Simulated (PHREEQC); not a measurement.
Part of a PHREEQC output (ion-association model, phreeqc.dat) (species under 1e-09 mol/kgw left out):

```
Initial solution 1.

-----------------------------Solution composition------------------------------

	Elements           Molality       Moles

	Cl                3.000e-02   3.000e-02
	Fe(3)             1.000e-02   1.000e-02
	Na                1.100e-01   1.100e-01
	S(6)              5.500e-02   5.500e-02

----------------------------Description of solution----------------------------

                                       pH  =   3.158      Charge balance
                                       pe  =   4.000
    Specific Conductance (µS/cm,  20°C)  = 9251
                        Density (g/cm³)  =   1.00651
                               Volume (L)  =   1.00294
                        Activity of water  =   0.997
                 Ionic strength (mol/kgw)  =   1.571e-01
                       Mass of water (kg)  =   1.000e+00
                 Total alkalinity (eq/kg)  =  -2.000e-02
                       Temperature (°C)  =  20.00
                  Electrical balance (eq)  =   3.227e-14
 Percent error, 100*(Cat-|An|)/(Cat+|An|)  =   0.00
                               Iterations  =  12
                                  Total H  = 1.110162e+02
                                  Total O  = 5.572809e+01

----------------------------Distribution of species----------------------------

                                               Log       Log       Log    mole V
   Species          Molality    Activity  Molality  Activity     Gamma  cm³/mol

   H+              8.600e-04   6.952e-04    -3.065    -3.158    -0.092      0.00
   H2O             5.551e+01   9.968e-01     1.744    -0.001     0.000     18.05
Cl            3.000e-02
   Cl-             2.992e-02   2.200e-02    -1.524    -1.658    -0.134     18.23
   FeCl+2          6.886e-05   2.248e-05    -4.162    -4.648    -0.486     (0)
   FeCl2+          3.435e-06   2.596e-06    -5.464    -5.586    -0.122     (0)
   FeCl3           5.510e-09   5.713e-09    -8.259    -8.243     0.016     (0)
Fe(3)         1.000e-02
   FeSO4+          6.328e-03   4.784e-03    -2.199    -2.320    -0.122     (0)
   Fe(SO4)2-       1.660e-03   1.260e-03    -2.780    -2.900    -0.120     (0)
   FeOH+2          8.356e-04   2.728e-04    -3.078    -3.564    -0.486     (0)
   Fe+3            2.699e-04   3.976e-05    -3.569    -4.401    -0.832     (0)
   Fe2(OH)2+4      2.035e-04   2.472e-06    -3.692    -5.607    -1.915     (0)
   Fe(OH)2+        1.401e-04   1.068e-04    -3.854    -3.971    -0.118     (0)
   Fe3(OH)4+5      8.676e-05   8.819e-08    -4.062    -7.055    -2.993     (0)
   FeCl+2          6.886e-05   2.248e-05    -4.162    -4.648    -0.486     (0)
   FeHSO4+2        2.698e-05   8.956e-06    -4.569    -5.048    -0.479     (0)
   FeCl2+          3.435e-06   2.596e-06    -5.464    -5.586    -0.122     (0)
   Fe(OH)3         1.525e-08   1.581e-08    -7.817    -7.801     0.016     (0)
   FeCl3           5.510e-09   5.713e-09    -8.259    -8.243     0.016     (0)
Na            1.100e-01
   Na+             1.038e-01   7.909e-02    -0.984    -1.102    -0.118     -1.26
   NaSO4-          6.183e-03   4.714e-03    -2.209    -2.327    -0.118     17.14
S(6)          5.500e-02
   SO4-2           3.816e-02   1.228e-02    -1.418    -1.911    -0.492     15.11
   FeSO4+          6.328e-03   4.784e-03    -2.199    -2.320    -0.122     (0)
   NaSO4-          6.183e-03   4.714e-03    -2.209    -2.327    -0.118     17.14
   Fe(SO4)2-       1.660e-03   1.260e-03    -2.780    -2.900    -0.120     (0)
   HSO4-           9.827e-04   7.460e-04    -3.008    -3.127    -0.120     40.23
   FeHSO4+2        2.698e-05   8.956e-06    -4.569    -5.048    -0.479     (0)

------------------------------Saturation indices-------------------------------

  Phase               SI** log IAP   log K(293 K,   1 atm)

  Fe(OH)3(a)        0.18      5.07    4.89  Fe(OH)3
  Goethite          5.89      5.07   -0.82  FeOOH
  H2(g)           -14.36    -17.44   -3.09  H2
  H2O(g)           -1.64     -0.00    1.63  H2O
  Halite           -4.33     -2.76    1.57  NaCl
  Hematite         13.76     10.14   -3.62  Fe2O3
  O2(g)           -56.28    -59.14   -2.85  O2

**For a gas, SI = log10(fugacity). Fugacity = pressure * phi / 1 atm.
  For ideal gases, phi = 1.
```

What share of the Fe does its main species hold, and what mean charge does dissolved Fe carry?

FeSO4+ holds 63 % of the Fe; over all its species the charge per Fe is 0.87.

Precipitation was switched off in this run. Saturation is exceeded, for instance for Fe(OH)3(a), Hematite (slow to form); the values hold only as long as no solid forms. Complexes and solids missing from the database can't appear. Rows of some solids may be left out of the saturation table. The pe isn't typed and stays at its default of 4, so the indices of metals, sulfur and redox gases mean little. The printed conductance leaves out ions that have no diffusion coefficient in the database.
